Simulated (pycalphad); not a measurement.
CALPHAD calculation (pycalphad, COST 507 light-alloy database (1999)), 1 atm. These are 1990s assessments: newer ones move some temperatures and phases. Not assessed as a whole: an extrapolation from subsystems, which can miss ternary compounds.

Molar enthalpy of Al-4.24Si-1.2Zr (at.%) in equilibrium (SER reference):

| T (°C) | H (kJ/mol) | phases |
|---|---|---|
| 1577 | 57.50 | liquid |
| 1502 | 55.12 | liquid |
| 1427 | 52.75 | liquid |
| 1352 | 50.38 | liquid |
| 1277 | 48.00 | liquid |
| 1202 | 45.63 | liquid |
| 1127 | 43.26 | liquid |
| 1102 | 42.47 | liquid |
| 1077 | 41.68 | liquid |
| 1052 | 40.71 | liquid + SIZR |
| 977 | 37.87 | liquid + SIZR |
| 902 | 35.21 | liquid + SIZR |
| 827 | 32.67 | liquid + SIZR |
| 752 | 30.22 | liquid + SIZR |
| 677 | 27.82 | liquid + SIZR |
| 602 | 15.92 | fcc + liquid + SI2ZR |
| 577 | 13.92 | fcc + SI2ZR + diamond (Si) |
| 552 | 13.01 | fcc + SI2ZR + diamond (Si) |
| 527 | 12.13 | fcc + SI2ZR + diamond (Si) |
| 452 | 9.65 | fcc + SI2ZR + diamond (Si) |
| 377 | 7.36 | fcc + SI2ZR + diamond (Si) |
| 302 | 5.20 | fcc + SI2ZR + diamond (Si) |
| 227 | 3.14 | fcc + SI2ZR + diamond (Si) |

Cooling from 1077 °C to 577 °C, across the freezing range, releases 27.8 kJ/mol, or 999 J/g. The slope is 32 J/(mol K) in the liquid and 36 J/(mol K) just below the solidus, where it includes any heat of precipitation. Liquidus 1073 °C, solidus 577 °C. Changes were sought between steps of 25 K, so a narrower field can be missed.

Database names, with the compositions (at.%) that they take in these runs: SIZR: Si 50 Zr 50; SI2ZR: Si 67 Zr 33.
